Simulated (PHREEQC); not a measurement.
Part of a PHREEQC output (ion-association model, phreeqc.dat) (species under 1e-09 mol/kgw left out):

```
Initial solution 1.

-----------------------------Solution composition------------------------------

	Elements           Molality       Moles

	F                 3.208e-02   3.208e-02
	Na                8.200e-05   8.200e-05

----------------------------Description of solution----------------------------

                                       pH  =   2.337      Charge balance
                                       pe  =   4.000
    Specific Conductance (µS/cm,  20°C)  = 1667
                        Density (g/cm³)  =   0.99852
                               Volume (L)  =   1.00213
                        Activity of water  =   0.999
                 Ionic strength (mol/kgw)  =   5.006e-03
                       Mass of water (kg)  =   1.000e+00
                 Total alkalinity (eq/kg)  =  -3.200e-02
                       Temperature (°C)  =  20.00
                  Electrical balance (eq)  =  -9.391e-16
 Percent error, 100*(Cat-|An|)/(Cat+|An|)  =  -0.00
                               Iterations  =   8
                                  Total H  = 1.110444e+02
                                  Total O  = 5.550622e+01

----------------------------Distribution of species----------------------------

                                               Log       Log       Log    mole V
   Species          Molality    Activity  Molality  Activity     Gamma  cm³/mol

   H+              4.924e-03   4.600e-03    -2.308    -2.337    -0.030      0.00
   H2O             5.551e+01   9.994e-01     1.744    -0.000     0.000     18.05
F             3.208e-02
   HF              2.663e-02   2.666e-02    -1.575    -1.574     0.001     12.26
   F-              4.559e-03   4.225e-03    -2.341    -2.374    -0.033     -1.35
   HF2-            4.468e-04   4.144e-04    -3.350    -3.383    -0.033     21.84
   NaF             1.844e-07   1.847e-07    -6.734    -6.734     0.001      7.06
Na            8.200e-05
   Na+             8.182e-05   7.595e-05    -4.087    -4.119    -0.032     -1.70
   NaF             1.844e-07   1.847e-07    -6.734    -6.734     0.001      7.06

------------------------------Saturation indices-------------------------------

  Phase               SI** log IAP   log K(293 K,   1 atm)

  H2(g)           -12.71    -15.80   -3.09  H2
  H2O(g)           -1.63     -0.00    1.63  H2O
  O2(g)           -59.56    -62.42   -2.85  O2

**For a gas, SI = log10(fugacity). Fugacity = pressure * phi / 1 atm.
  For ideal gases, phi = 1.
```

Question: What share of the F does its main species hold, and what mean charge does dissolved F carry?

Answer: HF holds 83 % of the F; over all its species the charge per F is -0.16.

This is a speciation only: nothing precipitates in the calculation. Species that the database lacks are ignored. Rows of some solids may be left out of the saturation table. The pe isn't typed and stays at its default of 4, so the indices of metals, sulfur and redox gases mean little. The printed conductance leaves out ions that have no diffusion coefficient in the database.
